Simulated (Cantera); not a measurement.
What does this Cantera script print?

```python
import numpy as np
import cantera as ct

gas_names = """
    C CN CO CO2 C2 CCN CNC C2N2 C2O C3 C3O2 C4 C4N2 C5 Cu CuO Cu2 N NCO NO NO2 NO3 N2 N2O O O2 O3
""".split()
cond_names = """
    C(gr) Cu(cr) Cu(L) CuO(s) Cu2O(s) Cu2O(L)
""".split()


# ... load() reads the species with a 1 bar reference pressure and builds the phases ...
atoms = {
    'CuO': {'Cu': 1, 'O': 1},
    'C': {'C': 1},
    'N2': {'N': 2},
    'CO': {'C': 1, 'O': 1},
}
top_T = {'C(gr)': 4500, 'CuO(s)': 1390}  # K; cautious upper limits of use, not melting points


# ... equilibrate(T, P, feed) seeds the gas with the atoms and calls Mixture.equilibrate('TP', solver="vcs", rtol=1e-11, max_steps=5000) ...
results = []
feed = {'CuO': 1, 'C': 1.4, 'N2': 3.3, 'CO': 0.73}  # mol
P = 13332.2  # Pa
for T in [925, 1075, 1225, 1375, 1525, 1675, 1825, 1975, 2125, 2275, 2425, 2575]:
    mix = equilibrate(T, P, feed)
    results.append((T, P, feed, dict(zip(mix.species_names, mix.species_moles))))

top = {s: max(r[3][s] / sum(r[3][g] for g in gas_names) for r in results) for s in gas_names}
cols = sorted((s for s in top if top[s] > 1e-06), key=lambda s: -top[s])[:7]
seen = [c for c in cond_names if any(r[3].get(c, 0) > 1e-12 for r in results)]
print("log10 of partial pressures in bar; condensed amounts in mol")
print(f"{'T/K':>10s}" + "".join(f"{s[:9]:>10s}" for s in cols + seen))
for T, P, feed, n in results:
    ng = sum(n[g] for g in gas_names)
    print(f"{T:10.4g}" + "".join(f"{np.log10(max(n[s] / ng * P / 1e5, 1e-99)):10.3f}" for s in cols)
          + "".join(f"{n.get(c, 0):10.4g}" for c in seen))
```

Output:

```
log10 of partial pressures in bar; condensed amounts in mol
       T/K        N2        CO        Cu       CO2       Cu2        CN      C2N2     C(gr)    Cu(cr)     Cu(L)
       925    -1.044    -1.415   -12.220    -2.351   -18.581   -20.060   -16.270    0.5625         1         0
      1075    -1.057    -1.343    -9.593    -3.553   -14.844   -16.603   -13.821    0.4105         1         0
      1225    -1.058    -1.339    -7.616    -4.551   -12.040   -13.992   -11.962    0.4011         1         0
      1375    -1.058    -1.339    -6.085    -5.330    -9.877   -11.954   -10.508    0.4002         0         1
      1525    -1.058    -1.339    -4.905    -5.950    -8.243   -10.320    -9.340       0.4         0    0.9995
      1675    -1.059    -1.339    -3.942    -6.453    -6.914    -8.982    -8.382       0.4         0    0.9957
      1825    -1.061    -1.341    -3.143    -6.873    -5.814    -7.867    -7.583       0.4         0    0.9726
      1975    -1.069    -1.350    -2.468    -7.239    -4.890    -6.926    -6.913       0.4         0    0.8673
      2125    -1.102    -1.383    -1.892    -7.601    -4.103    -6.133    -6.362    0.3999         0    0.4579
      2275    -1.137    -1.417    -1.659    -7.923    -3.957    -5.448    -5.891    0.3997         0         0
      2425    -1.137    -1.417    -1.658    -8.142    -4.234    -4.834    -5.448     0.399         0         0
      2575    -1.137    -1.417    -1.657    -8.334    -4.481    -4.293    -5.057    0.3966         0         0
```

These are equilibrium values from Cantera (NASA tables, ideal gas, pure condensed phases), not measurements of a reactor.
